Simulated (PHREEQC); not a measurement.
Part of a PHREEQC output (ion-association model, phreeqc.dat) (species under 1e-09 mol/kgw left out):

```
Initial solution 1.

-----------------------------Solution composition------------------------------

	Elements           Molality       Moles

	B                 1.200e-03   1.200e-03
	C(4)              1.255e-05   1.255e-05  Equilibrium with CO2(g)
	F                 6.820e-01   6.820e-01
	N(-3)             8.600e-03   8.600e-03
	S(6)              3.600e-04   3.600e-04
	Si                1.100e-01   1.100e-01

----------------------------Description of solution----------------------------

                                       pH  =   0.780      Charge balance
                                       pe  =   4.000
    Specific Conductance (µS/cm,  25°C)  = 56233
                        Density (g/cm³)  =   1.00815
                               Volume (L)  =   1.00827
                        Activity of water  =   0.994
                 Ionic strength (mol/kgw)  =   3.315e-01
                       Mass of water (kg)  =   1.000e+00
                 Total alkalinity (eq/kg)  =  -6.741e-01
                       Total CO2 (mol/kg)  =   1.255e-05
                       Temperature (°C)  =  25.00
                  Electrical balance (eq)  =  -9.206e-13
 Percent error, 100*(Cat-|An|)/(Cat+|An|)  =  -0.00
                               Iterations  =  18
                                  Total H  = 1.112784e+02
                                  Total O  = 5.550819e+01

----------------------------Distribution of species----------------------------

                                               Log       Log       Log    mole V
   Species          Molality    Activity  Molality  Activity     Gamma  cm³/mol

   H+              2.129e-01   1.658e-01    -0.672    -0.780    -0.109      0.00
   H2O             5.551e+01   9.940e-01     1.744    -0.003     0.000     18.07
B             1.200e-03
   BF4-            1.152e-03   8.428e-04    -2.939    -3.074    -0.136     (0)
   H3BO3           2.477e-05   2.673e-05    -4.606    -4.573     0.033     39.23
   BF3OH-          2.194e-05   1.605e-05    -4.659    -4.794    -0.136     (0)
   BF2(OH)2-       1.552e-06   1.136e-06    -5.809    -5.945    -0.136     (0)
   BF(OH)3-        1.124e-09   8.224e-10    -8.949    -9.085    -0.136     (0)
C(4)          1.255e-05
   CO2             1.255e-05   1.355e-05    -4.901    -4.868     0.033     34.43
F             6.820e-01
   SiF6-2          1.099e-01   2.737e-02    -0.959    -1.563    -0.604     44.63
   HF              1.780e-02   1.921e-02    -1.750    -1.716     0.033     12.50
   BF4-            1.152e-03   8.428e-04    -2.939    -3.074    -0.136     (0)
   F-              1.161e-04   7.728e-05    -3.935    -4.112    -0.177     -0.80
   BF3OH-          2.194e-05   1.605e-05    -4.659    -4.794    -0.136     (0)
   HF2-            7.786e-06   5.698e-06    -5.109    -5.244    -0.136     22.57
   BF2(OH)2-       1.552e-06   1.136e-06    -5.809    -5.945    -0.136     (0)
   BF(OH)3-        1.124e-09   8.224e-10    -8.949    -9.085    -0.136     (0)
N(-3)         8.600e-03
   NH4+            8.599e-03   5.433e-03    -2.066    -2.265    -0.199     18.32
   NH4SO4-         1.311e-06   9.595e-07    -5.882    -6.018    -0.136     38.92
S(6)          3.600e-04
   HSO4-           3.019e-04   2.209e-04    -3.520    -3.656    -0.136     40.76
   SO4-2           5.675e-05   1.371e-05    -4.246    -4.863    -0.617     16.57
   NH4SO4-         1.311e-06   9.595e-07    -5.882    -6.018    -0.136     38.92
Si            1.100e-01
   SiF6-2          1.099e-01   2.737e-02    -0.959    -1.563    -0.604     44.63
   H4SiO4          1.017e-04   1.097e-04    -3.993    -3.960     0.033     52.08

------------------------------Saturation indices-------------------------------

  Phase               SI** log IAP   log K(298 K,   1 atm)

  Chalcedony       -0.40     -3.95   -3.55  SiO2
  CO2(g)           -3.40     -4.87   -1.47  CO2	 Pressure   0.0 atm, phi 1.000
  H2(g)            -9.61    -12.71   -3.10  H2
  H2O(g)           -1.51     -0.00    1.50  H2O
  NH3(g)          -12.52    -10.73    1.80  NH3
  O2(g)           -64.07    -66.96   -2.89  O2
  Quartz            0.03     -3.95   -3.98  SiO2
  SiO2(a)          -1.24     -3.95   -2.71  SiO2

**For a gas, SI = log10(fugacity). Fugacity = pressure * phi / 1 atm.
  For ideal gases, phi = 1.
```

What share of the B does its main species hold, and what mean charge does dissolved B carry?

BF4- holds 96 % of the B; over all its species the charge per B is -0.98.

No solid was allowed to form. Species that the database lacks are ignored. SiF6-2 is the database's only silicon fluoride. Real BF4- forms and hydrolyses slowly; the run takes it at equilibrium. Rows of some solids may be left out of the saturation table. The pe isn't typed and stays at its default of 4, so the indices of metals, sulfur and redox gases mean little. The printed conductance leaves out ions that have no diffusion coefficient in the database.
